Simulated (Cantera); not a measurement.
Input (Python, Cantera) and output of one run.

```python
import numpy as np
import cantera as ct

gas_names = """
    F CL2
""".split()
cond_names = """
    PbCL2(s) PbCL2(L) PbF2(a) PbF2(b) PbF2(L)
""".split()


# ... load() reads the species with a 1 bar reference pressure and builds the phases ...
species = {s.name: s for s in load("nasa_gas.yaml", gas_names) + load("nasa_condensed.yaml", cond_names)}
# Each term lists the table entries of one substance; the one whose range holds T is used.
reactions = {
    'PbCl2 + 2 F(g) = Cl2(g) + PbF2':
        [(-1, ['PbCL2(s)', 'PbCL2(L)']), (-2, ['F']), (1, ['CL2']), (1, ['PbF2(a)', 'PbF2(b)', 'PbF2(L)'])],
}


def pick(names, T):
    return next(species[n] for n in names if species[n].thermo.min_temp <= T <= species[n].thermo.max_temp)


results = []
for label, terms in reactions.items():
    print(label)
    print("     T/K   dH/kJ  dS/(J/K)   dG/kJ   log10 K")
    for T in [473, 573, 673, 773, 873, 973, 1073, 1173, 1273, 1373]:
        used = [(nu, pick(names, T)) for nu, names in terms]
        dH = sum(nu * s.thermo.h(T) for nu, s in used) / 1e6
        dS = sum(nu * s.thermo.s(T) for nu, s in used) / 1e3
        dG = dH - T * dS / 1e3
        logK = -dG * 1e6 / (ct.gas_constant * T * np.log(10))
        results.append((label, T, dH, dS, dG, logK, [s.name for _, s in used]))
        print(f"{T:8g} {dH:8.1f} {dS:8.1f} {dG:8.1f} {logK:8.2f}")
```

Result:

```
PbCl2 + 2 F(g) = Cl2(g) + PbF2
     T/K   dH/kJ  dS/(J/K)   dG/kJ   log10 K
     473   -478.8   -124.1   -420.1    46.39
     573   -479.9   -126.2   -407.6    37.16
     673   -476.2   -120.2   -395.3    30.68
     773   -472.7   -115.3   -383.6    25.92
     873   -495.6   -144.8   -369.2    22.09
     973   -498.3   -147.7   -354.6    19.03
    1073   -501.6   -150.9   -339.7    16.53
    1173   -488.3   -138.8   -325.4    14.49
    1273   -489.0   -139.4   -311.5    12.78
    1373   -489.7   -139.9   -297.5    11.32
```

Cantera with NASA thermochemical tables; ideal gases at 1 bar, condensed phases pure. Condensed species are held in their standard states even where they would react or evaporate.
